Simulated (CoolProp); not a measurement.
A single-stage vapour-compression cycle with the fluid: evaporating at 197.15 K (dew point), condensing at 221.15 K (bubble point), superheat 0 K, subcooling 8 K, compressor efficiency 0.85, no pressure losses. The same conditions are run with several fluids, on thermodynamics alone (safety and materials aside).

Model: reference Helmholtz-energy equation of state of each fluid (R143a: Lemmon and Jacobsen 2000; CHF3 (R23): Penoncello 2003; propane: Lemmon 2009; hydrogen sulfide: Lemmon 2006; R13: Platzer 1990; R22: Kamei 1995), in CoolProp. The equations of Platzer and Polt are older, rougher fits.

| fluid | cooling COP | pressure ratio | discharge temperature (K) | refrigerating effect (kJ/kg) | volumetric capacity (kJ/m³) |
|---|---|---|---|---|---|
| R143a | ? | 3.92 | ? | 225 | 241 |
| CHF3 (R23) | ? | 3.11 | 252.3 | 214 | 1370 |
| propane | ? | 3.79 | 245.4 | 424 | 195 |
| hydrogen sulfide | 6.38 | 3.57 | 282.7 | 532 | 476 |
| R13 | 6.61 | 2.89 | 238.9 | ? | ? |
| R22 | 6.55 | 4.23 | 262.1 | 237 | 174 |

Problem. Some entries are withheld; supply them.

Solution. 
- R143a, cooling COP: 6.69
- R143a, discharge temperature (K): 243.0
- CHF3 (R23), cooling COP: 6.51
- propane, cooling COP: 6.70
- R13, refrigerating effect (kJ/kg): 132
- R13, volumetric capacity (kJ/m³): 1190
